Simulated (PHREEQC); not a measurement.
**Acid mine or pickling water: an equilibrium model**

Synthetic water in mg/kgw, 25 °C, pH 3.47, pe 8.6: Na 261; K 142; Ca 572; Mg 21.5; Cl 541; S(6) as SO4 1460; Cu(2) 55.7.

Cl is adjusted to close the charge balance.
Valence states are taken as typed.

All values are PHREEQC results (ion-association model, wateq4f.dat), not measurements.

Question: Give the saturation index SI = log(IAP/K) of Atacamite (Cu2(OH)3Cl), Gypsum (CaSO4:2H2O), Mirabilite (Na2SO4:10H2O), before anything precipitates. Which could form?

Answer: Atacamite -5.89; Gypsum -0.11; Mirabilite -5.33. All of them are undersaturated. (pH 3.47.)

A positive SI says that a solid can form, not how fast.
